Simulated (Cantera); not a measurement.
Input (Python, Cantera) and output of one run.

```python
import numpy as np
import cantera as ct

gas_names = """
    C CN CO CO2 C2 CCN CNC C2N2 C2O C3 C3O2 C4 C4N2 C5 N NCO NO NO2 NO3 N2 N2O O O2 O3 Si SiC SiC2 SiN
    SiO SiO2 Si2 Si2C Si2N Si3
""".split()
cond_names = """
    C(gr) Si(cr) Si(L) SiC(b) SiO2(Lqz) SiO2(hqz) SiO2(L) Si2N2O(s) Si3N4(a)
""".split()


# ... load() reads the species with a 1 bar reference pressure and builds the phases ...
atoms = {
    'SiC': {'Si': 1, 'C': 1},
    'N2O': {'N': 2, 'O': 1},
    'N2': {'N': 2},
}
top_T = {'C(gr)': 4500, 'SiC(b)': 3050, 'Si2N2O(s)': 2100, 'Si3N4(a)': 2400}  # K; cautious upper limits of use, not melting points


# ... equilibrate(T, P, feed) seeds the gas with the atoms and calls Mixture.equilibrate('TP', solver="vcs", rtol=1e-11, max_steps=5000) ...
results = []
P = 8.2  # Pa
for T in [1100, 1150, 1200, 1250, 1300, 1350, 1400, 1450, 1500, 1550, 1600, 1650, 1700, 1750]:
    for m in [0.21, 0.4, 0.59, 0.78, 0.97, 1.2, 1.3, 1.5, 1.7, 1.9, 2.1, 2.3, 2.5]:
        feed = {'SiC': 1, 'N2O': m, 'N2': 40}  # mol
        mix = equilibrate(T, P, feed)
        results.append((T, P, feed, dict(zip(mix.species_names, mix.species_moles))))

for T, P, feed, n in results:
    print(f"{T:7g} {feed['N2O']:10.4g}  " + (" + ".join(c for c in cond_names if n.get(c, 0) > 1e-12) or "gas only"))
```

It prints:

```
   1100       0.21  C(gr) + Si2N2O(s) + Si3N4(a)
   1100        0.4  C(gr) + Si2N2O(s) + Si3N4(a)
   1100       0.59  C(gr) + Si2N2O(s)
   1100       0.78  C(gr) + Si2N2O(s)
   1100       0.97  C(gr) + Si2N2O(s)
   1100        1.2  C(gr) + Si2N2O(s)
   1100        1.3  C(gr) + Si2N2O(s)
   1100        1.5  C(gr) + Si2N2O(s)
   1100        1.7  SiO2(hqz) + Si2N2O(s)
   1100        1.9  SiO2(hqz) + Si2N2O(s)
   1100        2.1  SiO2(hqz) + Si2N2O(s)
   1100        2.3  SiO2(hqz) + Si2N2O(s)
   1100        2.5  SiO2(hqz) + Si2N2O(s)
   1150       0.21  C(gr) + SiC(b) + Si2N2O(s)
   1150        0.4  C(gr) + SiC(b) + Si2N2O(s)
   1150       0.59  C(gr) + Si2N2O(s)
   1150       0.78  C(gr) + Si2N2O(s)
   1150       0.97  C(gr) + Si2N2O(s)
   1150        1.2  C(gr) + Si2N2O(s)
   1150        1.3  C(gr) + Si2N2O(s)
   1150        1.5  C(gr) + Si2N2O(s)
   1150        1.7  SiO2(hqz) + Si2N2O(s)
   1150        1.9  SiO2(hqz) + Si2N2O(s)
   1150        2.1  SiO2(hqz) + Si2N2O(s)
   1150        2.3  SiO2(hqz) + Si2N2O(s)
   1150        2.5  SiO2(hqz) + Si2N2O(s)
   1200       0.21  C(gr) + SiC(b) + Si2N2O(s)
   1200        0.4  C(gr) + SiC(b) + Si2N2O(s)
   1200       0.59  C(gr) + Si2N2O(s)
   1200       0.78  C(gr) + Si2N2O(s)
   1200       0.97  C(gr) + Si2N2O(s)
   1200        1.2  C(gr) + Si2N2O(s)
   1200        1.3  C(gr) + Si2N2O(s)
   1200        1.5  C(gr) + Si2N2O(s)
   1200        1.7  SiO2(hqz) + Si2N2O(s)
   1200        1.9  SiO2(hqz) + Si2N2O(s)
   1200        2.1  SiO2(hqz) + Si2N2O(s)
   1200        2.3  SiO2(hqz) + Si2N2O(s)
   1200        2.5  SiO2(hqz) + Si2N2O(s)
   1250       0.21  SiC(b) + Si2N2O(s)
   1250        0.4  SiC(b) + Si2N2O(s)
   1250       0.59  C(gr) + SiC(b) + Si2N2O(s)
   1250       0.78  C(gr) + SiC(b) + Si2N2O(s)
   1250       0.97  C(gr) + Si2N2O(s)
   1250        1.2  C(gr) + Si2N2O(s)
   1250        1.3  C(gr) + Si2N2O(s)
   1250        1.5  C(gr) + Si2N2O(s)
   1250        1.7  SiO2(hqz) + Si2N2O(s)
   1250        1.9  SiO2(hqz) + Si2N2O(s)
   1250        2.1  SiO2(hqz) + Si2N2O(s)
   1250        2.3  SiO2(hqz) + Si2N2O(s)
   1250        2.5  SiO2(hqz) + Si2N2O(s)
   1300       0.21  SiC(b) + Si2N2O(s)
   1300        0.4  SiC(b) + Si2N2O(s)
   1300       0.59  SiC(b) + Si2N2O(s)
   1300       0.78  SiC(b) + Si2N2O(s)
   1300       0.97  SiC(b) + Si2N2O(s)
   1300        1.2  SiC(b) + Si2N2O(s)
   1300        1.3  SiC(b) + Si2N2O(s)
   1300        1.5  SiC(b) + Si2N2O(s)
   1300        1.7  SiO2(hqz) + Si2N2O(s)
   1300        1.9  SiO2(hqz) + Si2N2O(s)
   1300        2.1  SiO2(hqz) + Si2N2O(s)
   1300        2.3  SiO2(hqz) + Si2N2O(s)
   1300        2.5  SiO2(hqz) + Si2N2O(s)
   1350       0.21  SiC(b) + Si2N2O(s)
   1350        0.4  SiC(b) + Si2N2O(s)
   1350       0.59  SiC(b) + Si2N2O(s)
   1350       0.78  SiC(b) + Si2N2O(s)
   1350       0.97  SiC(b) + Si2N2O(s)
   1350        1.2  SiC(b) + Si2N2O(s)
   1350        1.3  SiC(b) + Si2N2O(s)
   1350        1.5  SiC(b) + Si2N2O(s)
   1350        1.7  SiO2(hqz) + Si2N2O(s)
   1350        1.9  SiO2(hqz) + Si2N2O(s)
   1350        2.1  SiO2(hqz) + Si2N2O(s)
   1350        2.3  SiO2(hqz) + Si2N2O(s)
   1350        2.5  SiO2(hqz) + Si2N2O(s)
   1400       0.21  SiC(b) + Si2N2O(s)
   1400        0.4  SiC(b) + Si2N2O(s)
   1400       0.59  SiC(b) + Si2N2O(s)
   1400       0.78  SiC(b) + Si2N2O(s)
   1400       0.97  SiC(b) + Si2N2O(s)
   1400        1.2  SiC(b) + Si2N2O(s)
   1400        1.3  SiC(b) + Si2N2O(s)
   1400        1.5  SiC(b) + Si2N2O(s)
   1400        1.7  Si2N2O(s)
   1400        1.9  Si2N2O(s)
   1400        2.1  SiO2(hqz)
   1400        2.3  SiO2(hqz)
   1400        2.5  SiO2(hqz)
   1450       0.21  SiC(b)
   1450        0.4  SiC(b) + Si2N2O(s)
   1450       0.59  SiC(b) + Si2N2O(s)
   1450       0.78  SiC(b) + Si2N2O(s)
   1450       0.97  SiC(b) + Si2N2O(s)
   1450        1.2  SiC(b) + Si2N2O(s)
   1450        1.3  SiC(b) + Si2N2O(s)
   1450        1.5  SiC(b) + Si2N2O(s)
   1450        1.7  Si2N2O(s)
   1450        1.9  Si2N2O(s)
   1450        2.1  SiO2(hqz)
   1450        2.3  SiO2(hqz)
   1450        2.5  SiO2(hqz)
   1500       0.21  SiC(b)
   1500        0.4  SiC(b)
   1500       0.59  SiC(b)
   1500       0.78  SiC(b)
   1500       0.97  SiC(b)
   1500        1.2  SiC(b)
   1500        1.3  SiC(b)
   1500        1.5  SiC(b)
   1500        1.7  SiC(b)
   1500        1.9  SiC(b)
   1500        2.1  SiO2(hqz)
   1500        2.3  SiO2(hqz)
   1500        2.5  SiO2(hqz)
   1550       0.21  SiC(b)
   1550        0.4  SiC(b)
   1550       0.59  SiC(b)
   1550       0.78  SiC(b)
   1550       0.97  SiC(b)
   1550        1.2  SiC(b)
   1550        1.3  SiC(b)
   1550        1.5  SiC(b)
   1550        1.7  SiC(b)
   1550        1.9  SiC(b)
   1550        2.1  SiO2(hqz)
   1550        2.3  SiO2(hqz)
   1550        2.5  SiO2(hqz)
   1600       0.21  SiC(b)
   1600        0.4  SiC(b)
   1600       0.59  SiC(b)
   1600       0.78  SiC(b)
   1600       0.97  SiC(b)
   1600        1.2  SiC(b)
   1600        1.3  SiC(b)
   1600        1.5  SiC(b)
   1600        1.7  SiC(b)
   1600        1.9  SiC(b)
   1600        2.1  SiO2(hqz)
   1600        2.3  SiO2(hqz)
   1600        2.5  SiO2(hqz)
   1650       0.21  SiC(b)
   1650        0.4  SiC(b)
   1650       0.59  SiC(b)
   1650       0.78  SiC(b)
   1650       0.97  SiC(b)
   1650        1.2  SiC(b)
   1650        1.3  SiC(b)
   1650        1.5  SiC(b)
   1650        1.7  SiC(b)
   1650        1.9  SiC(b)
   1650        2.1  SiO2(hqz)
   1650        2.3  SiO2(hqz)
   1650        2.5  SiO2(hqz)
   1700       0.21  SiC(b)
   1700        0.4  SiC(b)
   1700       0.59  SiC(b)
   1700       0.78  SiC(b)
   1700       0.97  SiC(b)
   1700        1.2  SiC(b)
   1700        1.3  SiC(b)
   1700        1.5  SiC(b)
   1700        1.7  SiC(b)
   1700        1.9  SiC(b)
   1700        2.1  SiO2(L)
   1700        2.3  SiO2(L)
   1700        2.5  SiO2(L)
   1750       0.21  SiC(b)
   1750        0.4  SiC(b)
   1750       0.59  SiC(b)
   1750       0.78  SiC(b)
   1750       0.97  SiC(b)
   1750        1.2  SiC(b)
   1750        1.3  SiC(b)
   1750        1.5  SiC(b)
   1750        1.7  SiC(b)
   1750        1.9  gas only
   1750        2.1  gas only
   1750        2.3  SiO2(L)
   1750        2.5  SiO2(L)
```

Cantera equilibrium calculation (NASA polynomials, part measured and part estimated; ideal gas, pure solids and liquids). Mutual solubility and eutectic melting of coexisting phases are not modelled. The tables hold silica as quartz up to 1696 K and as liquid above; real silica turns to tridymite and cristobalite and melts near 1996 K.
